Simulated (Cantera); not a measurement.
Charge: 1 mol SiC, 0.0056 mol Si, 0.32 mol H2.

These are equilibrium values from Cantera (NASA tables, ideal gas, pure condensed phases), not measurements of a reactor. Candidate condensed phases: C, C6H6, C7H8, C8H18, Si, SiC; 87 gas species. Mutual solubility and eutectic melting of coexisting phases are not modelled. Rates play no part.

Stable condensed phases, one row left out:

```
T in °C \ P in Pa
               1      10     100    1000   10000  100000 1000000
   1827        A       B       C       D       D       D       D
   1752        B       B       C       D       D       D       D
   1677        B       C       C       D       D       D       D
   1602        B       C       D       D       D       D       D
   1527        C       C       D       D       D       D       D
   1452        C       D       D       D       D       D       D
   1377        C       D       D       D       D       D       D
   1227        D       D       D       D       D       D       D
   1152        D       D       D       D       D       D       D
```

A: C; B: C + SiC; C: SiC; D: Si + SiC.

### Question
Give the row for 1302 °C.

### Answer
1: Si + SiC; 10: Si + SiC; 100: Si + SiC; 1000: Si + SiC; 10000: Si + SiC; 100000: Si + SiC; 1000000: Si + SiC.
